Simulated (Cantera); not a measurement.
Standard-state values (1 bar) from the NASA 1993 polynomials, evaluated with Cantera. Values are per mole of reaction as written; species without (g) are pure solids or liquids, kept so even where they would boil at 1 bar. TiC: taken at fixed stoichiometry.

3 Cl2(g) + 2 TiC ⇌ 2 C + 2 TiCl3(g), with ΔH° = -710.5 kJ and ΔS° = -72.5 J/K at 300 K.

Q: How far is the shortcut ΔG° ≈ ΔH°(300 K) − T·ΔS°(300 K) from the full temperature-dependent value at 350, 400, 450, 500, 550, 600, 650, 700, 750, 800 K?

A: 
| T (K) | shortcut (kJ) | full (kJ) | difference (kJ) | difference in log10 K |
|---|---|---|---|---|
| 350 | -685.1 | -685.0 | 0.0 | 0.00 |
| 400 | -681.5 | -681.3 | -0.1 | 0.01 |
| 450 | -677.8 | -677.6 | -0.2 | 0.03 |
| 500 | -674.2 | -673.8 | -0.4 | 0.04 |
| 550 | -670.6 | -670.0 | -0.6 | 0.05 |
| 600 | -667.0 | -666.2 | -0.8 | 0.07 |
| 650 | -663.3 | -662.3 | -1.0 | 0.08 |
| 700 | -659.7 | -658.5 | -1.2 | 0.09 |
| 750 | -656.1 | -654.6 | -1.5 | 0.10 |
| 800 | -652.5 | -650.7 | -1.7 | 0.11 |
The shortcut ignores the heat-capacity change of the reaction.
